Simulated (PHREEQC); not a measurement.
Part of a PHREEQC output (ion-association model, wateq4f.dat) (species under 1e-09 mol/kgw left out):

```
Initial solution 1.

-----------------------------Solution composition------------------------------

	Elements           Molality       Moles

	Cl                6.120e-02   6.120e-02
	Cu(2)             2.000e-03   2.000e-03
	Na                1.840e-02   1.840e-02
	S(6)              1.120e-02   1.120e-02

----------------------------Description of solution----------------------------

                                       pH  =   1.375      Charge balance
                                       pe  =   4.000
                        Activity of water  =   0.998
                 Ionic strength (mol/kgw)  =   7.520e-02
                       Mass of water (kg)  =   1.000e+00
                 Total alkalinity (eq/kg)  =  -6.120e-02
                       Temperature (°C)  =  80.00
                  Electrical balance (eq)  =   5.200e-14
 Percent error, 100*(Cat-|An|)/(Cat+|An|)  =   0.00
                               Iterations  =   8
                                  Total H  = 1.110736e+02
                                  Total O  = 5.555102e+01

----------------------------Distribution of species----------------------------

                                               Log       Log       Log    mole V
   Species          Molality    Activity  Molality  Activity     Gamma  cm³/mol

   H+              5.134e-02   4.218e-02    -1.290    -1.375    -0.085      0.00
   H2O             5.551e+01   9.976e-01     1.744    -0.001     0.000     18.54
Cl            6.120e-02
   Cl-             6.042e-02   4.614e-02    -1.219    -1.336    -0.117     (0)
   CuCl+           7.351e-04   5.650e-04    -3.134    -3.248    -0.114     (0)
   CuCl2           2.273e-05   2.313e-05    -4.643    -4.636     0.008     (0)
   CuCl3-          1.121e-08   8.621e-09    -7.950    -8.064    -0.114     (0)
Cu(2)         2.000e-03
   Cu+2            1.183e-03   4.684e-04    -2.927    -3.329    -0.403     (0)
   CuCl+           7.351e-04   5.650e-04    -3.134    -3.248    -0.114     (0)
   CuSO4           5.891e-05   5.994e-05    -4.230    -4.222     0.008     (0)
   CuCl2           2.273e-05   2.313e-05    -4.643    -4.636     0.008     (0)
   CuCl3-          1.121e-08   8.621e-09    -7.950    -8.064    -0.114     (0)
Na            1.840e-02
   Na+             1.834e-02   1.429e-02    -1.736    -1.845    -0.109     (0)
   NaSO4-          5.559e-05   4.371e-05    -4.255    -4.359    -0.104     (0)
S(6)          1.120e-02
   HSO4-           9.858e-03   7.644e-03    -2.006    -2.117    -0.111     (0)
   SO4-2           1.227e-03   4.548e-04    -2.911    -3.342    -0.431     (0)
   CuSO4           5.891e-05   5.994e-05    -4.230    -4.222     0.008     (0)
   NaSO4-          5.559e-05   4.371e-05    -4.255    -4.359    -0.104     (0)

------------------------------Saturation indices-------------------------------

  Phase               SI** log IAP   log K(353 K,   1 atm)

  Antlerite       -16.13     -7.84    8.29  Cu3(OH)4SO4
  Atacamite        -9.08     -3.87    5.21  Cu2(OH)3Cl
  Brochantite     -23.76     -8.42   15.34  Cu4(OH)6SO4
  Chalcanthite     -4.20     -6.68   -2.48  CuSO4:5H2O
  Cu(OH)2          -7.48     -0.58    6.90  Cu(OH)2
  CuOCuSO4        -14.72     -7.25    7.47  CuO:CuSO4
  CuSO4            -7.61     -6.67    0.94  CuSO4
  H2(g)           -10.75    -14.10   -3.35  H2
  H2O(g)           -0.31     -0.00    0.31  H2O
  Halite           -4.87     -3.18    1.69  NaCl
  Langite         -20.69     -8.42   12.27  Cu4(OH)6SO4:H2O
  Melanothallite   -8.32     -6.00    2.32  CuCl2
  Mirabilite       -8.10     -7.04    1.05  Na2SO4:10H2O
  O2(g)           -46.09    -49.20   -3.11  O2
  Tenorite         -6.46     -0.58    5.88  CuO
  Thenardite       -6.79     -7.03   -0.24  Na2SO4

**For a gas, SI = log10(fugacity). Fugacity = pressure * phi / 1 atm.
  For ideal gases, phi = 1.
```

**Question.** What share of the S does its main species hold, and what mean charge does dissolved S carry?

**Answer.** HSO4- holds 88 % of the S; over all its species the charge per S is -1.10.

Precipitation was switched off in this run. Away from 25 °C the constants follow the database's enthalpies or fits; those with neither stay at their 25 °C values. Rows of some solids may be left out of the saturation table. The pe isn't typed and stays at its default of 4, so the indices of metals, sulfur and redox gases mean little. Solids whose constants lack an enthalpy keep their 25 °C log K in the table.
